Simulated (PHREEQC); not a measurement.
Part of a PHREEQC output (ion-association model, wateq4f.dat) (species under 1e-09 mol/kgw left out):

```
Initial solution 1.

-----------------------------Solution composition------------------------------

	Elements           Molality       Moles

	Al                2.512e-03   2.512e-03
	Ca                2.823e-04   2.823e-04
	Cl                1.384e-03   1.384e-03
	Cu(2)             2.080e-06   2.080e-06
	K                 3.124e-03   3.124e-03
	Mg                5.601e-04   5.601e-04
	Na                6.489e-03   6.489e-03
	S(6)              8.171e-03   8.171e-03

----------------------------Description of solution----------------------------

                                       pH  =   3.670
                                       pe  =  11.100
                        Activity of water  =   1.000
                 Ionic strength (mol/kgw)  =   2.075e-02
                       Mass of water (kg)  =   1.000e+00
                 Total alkalinity (eq/kg)  =  -3.063e-04
                       Temperature (°C)  =  30.00
                  Electrical balance (eq)  =   1.418e-03
 Percent error, 100*(Cat-|An|)/(Cat+|An|)  =   5.30
                               Iterations  =  12
                                  Total H  = 1.110128e+02
                                  Total O  = 5.553892e+01

----------------------------Distribution of species----------------------------

                                               Log       Log       Log    mole V
   Species          Molality    Activity  Molality  Activity     Gamma  cm³/mol

   H+              2.410e-04   2.138e-04    -3.618    -3.670    -0.052      0.00
   H2O             5.551e+01   9.997e-01     1.744    -0.000     0.000     18.09
Al            2.512e-03
   AlSO4+          1.857e-03   1.613e-03    -2.731    -2.792    -0.061     (0)
   Al+3            4.506e-04   1.536e-04    -3.346    -3.814    -0.467     (0)
   Al(SO4)2-       1.872e-04   1.626e-04    -3.728    -3.789    -0.061     (0)
   AlOH+2          1.695e-05   9.842e-06    -4.771    -5.007    -0.236     (0)
   Al(OH)2+        6.309e-07   5.508e-07    -6.200    -6.259    -0.059     (0)
   AlHSO4+2        5.655e-08   3.207e-08    -7.248    -7.494    -0.246     (0)
Ca            2.823e-04
   Ca+2            2.050e-04   1.190e-04    -3.688    -3.924    -0.236     (0)
   CaSO4           7.711e-05   7.748e-05    -4.113    -4.111     0.002     (0)
   CaHSO4+         1.194e-07   1.036e-07    -6.923    -6.985    -0.062     (0)
Cl            1.384e-03
   Cl-             1.384e-03   1.196e-03    -2.859    -2.922    -0.063     (0)
   CuCl+           4.164e-09   3.608e-09    -8.380    -8.443    -0.062     (0)
Cu(2)         2.080e-06
   Cu+2            1.499e-06   8.808e-07    -5.824    -6.055    -0.231     (0)
   CuSO4           5.770e-07   5.798e-07    -6.239    -6.237     0.002     (0)
   CuCl+           4.164e-09   3.608e-09    -8.380    -8.443    -0.062     (0)
K             3.124e-03
   K+              3.052e-03   2.638e-03    -2.515    -2.579    -0.063     (0)
   KSO4-           7.210e-05   6.294e-05    -4.142    -4.201    -0.059     (0)
Mg            5.601e-04
   Mg+2            3.772e-04   2.216e-04    -3.423    -3.654    -0.231     (0)
   MgSO4           1.829e-04   1.837e-04    -3.738    -3.736     0.002     (0)
Na            6.489e-03
   Na+             6.386e-03   5.553e-03    -2.195    -2.255    -0.061     (0)
   NaSO4-          1.025e-04   8.947e-05    -3.989    -4.048    -0.059     (0)
S(6)          8.171e-03
   SO4-2           5.421e-03   3.116e-03    -2.266    -2.506    -0.240     (0)
   AlSO4+          1.857e-03   1.613e-03    -2.731    -2.792    -0.061     (0)
   Al(SO4)2-       1.872e-04   1.626e-04    -3.728    -3.789    -0.061     (0)
   MgSO4           1.829e-04   1.837e-04    -3.738    -3.736     0.002     (0)
   NaSO4-          1.025e-04   8.947e-05    -3.989    -4.048    -0.059     (0)
   HSO4-           8.333e-05   7.240e-05    -4.079    -4.140    -0.061     (0)
   CaSO4           7.711e-05   7.748e-05    -4.113    -4.111     0.002     (0)
   KSO4-           7.210e-05   6.294e-05    -4.142    -4.201    -0.059     (0)
   CuSO4           5.770e-07   5.798e-07    -6.239    -6.237     0.002     (0)
   CaHSO4+         1.194e-07   1.036e-07    -6.923    -6.985    -0.062     (0)
   AlHSO4+2        5.655e-08   3.207e-08    -7.248    -7.494    -0.246     (0)

------------------------------Saturation indices-------------------------------

  Phase               SI** log IAP   log K(303 K,   1 atm)

  Al(OH)3(a)       -3.28      7.20   10.48  Al(OH)3
  AlumK            -6.32    -11.41   -5.08  KAl(SO4)2:12H2O
  Alunite           4.99      2.99   -2.01  KAl3(SO4)2(OH)6
  Antlerite       -14.28     -5.99    8.29  Cu3(OH)4SO4
  Atacamite       -11.14     -4.02    7.11  Cu2(OH)3Cl
  Basaluminite     -3.76     18.94   22.70  Al4(OH)10SO4
  Boehmite         -1.05      7.20    8.24  AlOOH
  Brochantite     -20.05     -4.71   15.34  Cu4(OH)6SO4
  Brucite         -12.83      3.69   16.51  Mg(OH)2
  Chalcanthite     -5.94     -8.56   -2.62  CuSO4:5H2O
  Cu(OH)2          -7.17      1.28    8.46  Cu(OH)2
  CuOCuSO4        -18.38     -7.28   11.10  CuO:CuSO4
  CuSO4           -11.35     -8.56    2.79  CuSO4
  Diaspore          0.62      7.20    6.58  AlOOH
  Epsomite         -4.06     -6.16   -2.11  MgSO4:7H2O
  Gibbsite         -0.64      7.20    7.83  Al(OH)3
  Gypsum           -1.85     -6.43   -4.58  CaSO4:2H2O
  H2(g)           -29.54    -32.71   -3.17  H2
  H2O(g)           -1.38     -0.00    1.38  H2O
  Halite           -6.77     -5.18    1.59  NaCl
  Jurbanite         0.58     -2.65   -3.23  AlOHSO4
  Langite         -21.02     -4.71   16.31  Cu4(OH)6SO4:H2O
  Melanothallite  -15.48    -11.90    3.58  CuCl2
  Mirabilite       -6.13     -7.02   -0.88  Na2SO4:10H2O
  O2(g)           -22.44    -25.37   -2.93  O2
  Portlandite     -19.01      3.42   22.43  Ca(OH)2
  Tenorite         -6.15      1.28    7.44  CuO
  Thenardite       -6.83     -7.02   -0.19  Na2SO4

**For a gas, SI = log10(fugacity). Fugacity = pressure * phi / 1 atm.
  For ideal gases, phi = 1.
```

**Question.** What share of the K does its main species hold, and what mean charge does dissolved K carry?

**Answer.** K+ holds 98 % of the K; over all its species the charge per K is 0.95.

No solid was allowed to form. Rows of some solids may be left out of the saturation table.
